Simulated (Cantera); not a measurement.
A perfectly stirred reactor is fed with 4.73 % C2H6, 20.0 % O2, 75.3 % N2, at 0.620 bar; it is adiabatic with a 798 K inlet, and is followed from long to short residence time, starting on the burning branch (τ in s: 0.37, 0.11, 0.03, 0.0086, 0.0025, 0.0007, 0.0002, 5.8e-05, 1.6e-05, 4.7e-06).

Model: GRI-Mech 3.0 (53 species, 325 reactions), integrated in Cantera.

One state of this run: T (K) = 1887; x C2H6 = 0.000315; x O2 = 0.0636; x NO2 = 3.35e-9; x O = 0.00522; x CH3 = 0.000436; x CO2 = 0.0372. x: mole fraction; the columns are a selection and need not sum to one.

Problem. Which value of τ (s) does it belong to?
A) 0.11
B) 1.6e-5
C) 5.8e-5
D) 0.00070

Solution. C, 5.8e-5
